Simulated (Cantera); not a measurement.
Cantera with NASA thermochemical tables; ideal gases at 1 bar, condensed phases pure. Values are per mole of reaction as written; species without (g) are pure solids or liquids, kept so even where they would boil at 1 bar.

Problem. Between 550 and 1000 K, where is each reaction favourable under standard conditions?
- 2 HgO + 2 H(g) → H2O2(g) + 2 Hg(g)

Solution. 
- 2 HgO + 2 H(g) → H2O2(g) + 2 Hg(g): ΔG° is -382 kJ at 550 K and -456 kJ at 1000 K; it stays negative (K > 1). ΔH° is -306 kJ and ΔS° 150 J/K at 1000 K.
